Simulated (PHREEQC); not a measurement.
A solution holds 0.028 mol/kgw KF, 0.0011 mol/kgw MnSO4 and 0.0058 mol/kgw NaAsO2, at 25 °C. Closed to the air; pH follows from the charge balance.

The numbers come from PHREEQC with the ion-association model, wateq4f.dat.

| quantity | before | after |
|---|---|---|
| pH | 10.21 | 10.21 |
| ionic strength (mol/kgw) | 0.0372 | 0.00941 |
| H2AsO3- (mol/kgw) | 0.00541 | 0.00537 |
| SO4-2 (mol/kgw) | 0.000959 | 0.00102 |
| Mn+2 (mol/kgw) | 0.000787 | 0.000789 |
| H3AsO3 (mol/kgw) | 0.000394 | 0.000425 |
| SI of Arsenolite (As2O3) | -5.42 | -5.36 |
| SI of Mirabilite (Na2SO4:10H2O) | -6.85 | -6.61 |

Task: Which change was made?
A. diluted 2-fold with water
B. temperature from 25 to 80 °C
C. MnSO4 from 0.0011 to 0.00099 mol/kgw
D. MnSO4 from 0.0011 to 0.00165 mol/kgw
E. KF left out

Result: E, KF left out

This is a speciation only: nothing precipitates in the calculation. Some of these states are supersaturated (in Pyrochroite, for instance).
